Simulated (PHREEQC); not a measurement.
PHREEQC input (Pitzer model, pitzer.dat):

```
SOLUTION 1
  temp 68
  units mol/kgw
  pH 7 charge
  S(6) 0.013
  Na 0.07
  Cl 0.0584
  Ca 0.0072
END
```

Output (species under 1e-08 mol/kgw left out):

```
Initial solution 1.

-----------------------------Solution composition------------------------------

	Elements           Molality       Moles

	Ca                7.200e-03   7.200e-03
	Cl                5.840e-02   5.840e-02
	Na                7.000e-02   7.000e-02
	S(6)              1.300e-02   1.300e-02

----------------------------Description of solution----------------------------

                                       pH  =   6.574      Charge balance
                                       pe  =   4.000
    Specific Conductance (µS/cm,  68°C)  = 18191
                        Density (g/cm³)  =   0.98287
                               Volume (L)  =   1.02274
                        Activity of water  =   0.998
                 Ionic strength (mol/kgw)  =   1.046e-01
                       Mass of water (kg)  =   1.000e+00
                 Total alkalinity (eq/kg)  =   2.698e-16
                       Temperature (°C)  =  68.00
                  Electrical balance (eq)  =  -3.515e-12
 Percent error, 100*(Cat-|An|)/(Cat+|An|)  =  -0.00
                               Iterations  =   7
                         Gamma iterations  =   3
                      Osmotic coefficient  =   0.88766
                         Density of water  =   0.97889
                                  Total H  = 1.110124e+02
                                  Total O  = 5.555822e+01

----------------------------Distribution of species----------------------------

                                                    MacInnes  MacInnes
                                MacInnes       Log       Log       Log    mole V
   Species          Molality    Activity  Molality  Activity     Gamma  cm³/mol

   OH-             7.580e-07   5.472e-07    -6.120    -6.262    -0.142     -3.65
   H+              3.516e-07   2.668e-07    -6.454    -6.574    -0.120      0.00
   H2O             5.551e+01   9.976e-01     1.744    -0.001     0.000     18.40
Ca            7.200e-03
   Ca+2            7.200e-03   1.830e-03    -2.143    -2.737    -0.595    -17.50
Cl            5.840e-02
   Cl-             5.840e-02   4.389e-02    -1.234    -1.358    -0.124     18.23
Na            7.000e-02
   Na+             7.000e-02   5.362e-02    -1.155    -1.271    -0.116      0.26
S(6)          1.300e-02
   SO4-2           1.300e-02   3.396e-03    -1.886    -2.469    -0.583     16.73
   HSO4-           4.064e-07   3.084e-07    -6.391    -6.511    -0.120     41.78

------------------------------Saturation indices-------------------------------

  Phase               SI** log IAP   log K(341 K,   1 atm)

  Glauberite       -4.24    -10.22   -5.97  Na2Ca(SO4)2
  Gypsum           -0.46     -5.21   -4.75  CaSO4:2H2O
  H2O(g)           -0.55     -0.00    0.55  H2O
  Halite           -4.25     -2.63    1.62  NaCl
  Mirabilite       -5.06     -5.02    0.03  Na2SO4:10H2O
  Portlandite     -10.07    -15.26   -5.19  Ca(OH)2
  Thenardite       -4.49     -5.01   -0.52  Na2SO4

**For a gas, SI = log10(fugacity). Fugacity = pressure * phi / 1 atm.
  For ideal gases, phi = 1.
```

Precipitation was switched off in this run. Species that the database lacks are ignored. At this temperature some constants are extrapolated from 25 °C, and those without enthalpy data are left unchanged. Rows of some solids may be left out of the saturation table. The pe isn't typed and stays at its default of 4, so the indices of metals, sulfur and redox gases mean little. Solids whose constants lack an enthalpy keep their 25 °C log K in the table.
